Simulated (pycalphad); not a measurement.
All values are pycalphad results on the COST 507 light-alloy database (1999) (1 atm), not direct measurements. These are 1990s assessments: newer ones move some temperatures and phases. Kinetics are ignored, which matters at the lower temperatures.

## Si-53Ti (at.%): equilibrium cooling sequence

| T (°C) | phases above | phases below |
|---|---|---|
| 1984.0 | LIQUID | LIQUID + SI3TI5 |
| 1919.5 | LIQUID + SI3TI5 | LIQUID + SI4TI5 |
| 1569.7 | LIQUID + SI4TI5 | SI4TI5 + SITI |

Changes were sought between steps of 40 K, so a narrower field can be missed.

Database names, with the compositions (at.%) that they take in these runs: SI3TI5: Ti 60 Si 39; SI4TI5: Ti 56 Si 44; SITI: Si 50 Ti 50.
